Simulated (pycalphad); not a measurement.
## Effect of Cu content in Si-Cu

All values are pycalphad results on the COST 507 light-alloy database (1999) (1 atm), not direct measurements. These are 1990s assessments: newer ones move some temperatures and phases. Amounts are mole fractions of atoms. Kinetics are ignored, which matters at the lower temperatures.

| alloy | liquidus (°C) | first solid | solidus (°C) | phases at 302 °C |
|---|---|---|---|---|
| Si-19.25Cu (wt.%) | 1362 | DIAMOND_A4 | 801 | DIAMOND_A4 0.87, CU19SI6_ETA 0.13 |
| Si-24.76Cu (wt.%) | 1341 | DIAMOND_A4 | 801 | DIAMOND_A4 0.83, CU19SI6_ETA 0.17 |
| Si-34.75Cu (wt.%) | ? | DIAMOND_A4 | 801 | ? |
| Si-43.52Cu (wt.%) | 1254 | DIAMOND_A4 | 801 | DIAMOND_A4 0.67, CU19SI6_ETA 0.33 |
| Si-58.21Cu (wt.%) | 1162 | DIAMOND_A4 | 801 | CU19SI6_ETA 0.50, DIAMOND_A4 0.50 |
| Si-70.03Cu (wt.%) | 1060 | DIAMOND_A4 | 801 | CU19SI6_ETA 0.67, DIAMOND_A4 0.33 |

**Question.** What belongs in the gaps?

**Answer.** 
- Si-34.75Cu (wt.%), liquidus (°C): 1299
- Si-34.75Cu (wt.%), phases at 302 °C: DIAMOND_A4 0.75, CU19SI6_ETA 0.25

Database names, with the compositions (at.%) that they take in these runs: CU19SI6_ETA: Cu 76 Si 24. DIAMOND_A4 is diamond (Si).
